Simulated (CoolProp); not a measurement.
A single-stage vapour-compression cycle with CHF3 (R23): evaporating at 207.15 K (dew point), condensing at 235.15 K (bubble point), superheat 2 K, subcooling 2 K, compressor efficiency 0.6, no pressure losses. Each further row changes one setting.

Computed with CoolProp (reference Helmholtz-energy equation of state, Penoncello 2003).

| case | cooling COP | pressure ratio | discharge temperature (K) | refrigerating effect (kJ/kg) | volumetric capacity (kJ/m³) |
|---|---|---|---|---|---|
| as stated | 3.86 | 3.22 | 287.0 | 193 | 1970 |
| evaporating temperature 212.15 K | (withheld) | 2.55 | (withheld) | (withheld) | 2480 |
| condensing temperature 230.15 K | 4.83 | 2.68 | 274.0 | 200 | 2040 |
| subcooling 7 K | (withheld) | 3.22 | 287.0 | 200 | 2040 |
| superheat 12 K | 3.78 | 3.22 | 300.2 | 200 | 1920 |
| compressor efficiency 0.5 | 3.22 | 3.22 | 299.5 | 193 | 1970 |

Task: Some entries are withheld; supply them.

Result: 
- evaporating temperature 212.15 K, cooling COP: 4.93
- evaporating temperature 212.15 K, discharge temperature (K): 276.1
- evaporating temperature 212.15 K, refrigerating effect (kJ/kg): 195
- subcooling 7 K, cooling COP: 4.00
